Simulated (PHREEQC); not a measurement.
Part of a PHREEQC output (ion-association model, phreeqc.dat) (species under 1e-09 mol/kgw left out):

```
Initial solution 1.

-----------------------------Solution composition------------------------------

	Elements           Molality       Moles

	Cl                2.200e-02   2.200e-02
	Cu(2)             6.800e-03   6.800e-03
	N(5)              1.368e-02   1.368e-02
	Na                2.200e-02   2.200e-02

----------------------------Description of solution----------------------------

                                       pH  =   4.162      Charge balance
                                       pe  =   4.000
    Specific Conductance (µS/cm,  25°C)  = 3868
                        Density (g/cm³)  =   0.99900
                               Volume (L)  =   1.00357
                        Activity of water  =   0.999
                 Ionic strength (mol/kgw)  =   4.208e-02
                       Mass of water (kg)  =   1.000e+00
                 Total alkalinity (eq/kg)  =  -7.900e-05
                       Temperature (°C)  =  25.00
                  Electrical balance (eq)  =   5.301e-15
 Percent error, 100*(Cat-|An|)/(Cat+|An|)  =   0.00
                               Iterations  =  10
                                  Total H  = 1.110125e+02
                                  Total O  = 5.554725e+01

----------------------------Distribution of species----------------------------

                                               Log       Log       Log    mole V
   Species          Molality    Activity  Molality  Activity     Gamma  cm³/mol

   H+              8.004e-05   6.889e-05    -4.097    -4.162    -0.065      0.00
   H2O             5.551e+01   9.989e-01     1.744    -0.000     0.000     18.07
Cl            2.200e-02
   Cl-             2.180e-02   1.800e-02    -1.661    -1.745    -0.083     18.24
   CuCl+           1.947e-04   1.610e-04    -3.711    -3.793    -0.082      0.81
   CuCl2           1.541e-06   1.556e-06    -5.812    -5.808     0.004     31.02
Cu(2)         6.800e-03
   Cu+2            6.603e-03   3.324e-03    -2.180    -2.478    -0.298    -26.16
   CuCl+           1.947e-04   1.610e-04    -3.711    -3.793    -0.082      0.81
   CuCl2           1.541e-06   1.556e-06    -5.812    -5.808     0.004     31.02
   CuOH+           5.827e-07   4.820e-07    -6.235    -6.317    -0.082     (0)
   Cu2(OH)2+2      2.132e-07   1.017e-07    -6.671    -6.993    -0.322     (0)
   Cu(OH)2         1.446e-08   1.460e-08    -7.840    -7.836     0.004     (0)
N(5)          1.368e-02
   NO3-            1.368e-02   1.119e-02    -1.864    -1.951    -0.087     29.66
Na            2.200e-02
   Na+             2.200e-02   1.836e-02    -1.658    -1.736    -0.079     -1.24

------------------------------Saturation indices-------------------------------

  Phase               SI** log IAP   log K(298 K,   1 atm)

  H2(g)           -16.37    -19.47   -3.10  H2
  H2O(g)           -1.50     -0.00    1.50  H2O
  Halite           -5.05     -3.48    1.57  NaCl
  O2(g)           -50.54    -53.43   -2.89  O2

**For a gas, SI = log10(fugacity). Fugacity = pressure * phi / 1 atm.
  For ideal gases, phi = 1.
```

**Question.** What share of the Cu does its main species hold, and what mean charge does dissolved Cu carry?

**Answer.** Cu+2 holds 97 % of the Cu; over all its species the charge per Cu is 1.97.

This is a speciation only: nothing precipitates in the calculation. Rows of some solids may be left out of the saturation table. The pe isn't typed and stays at its default of 4, so the indices of metals, sulfur and redox gases mean little.
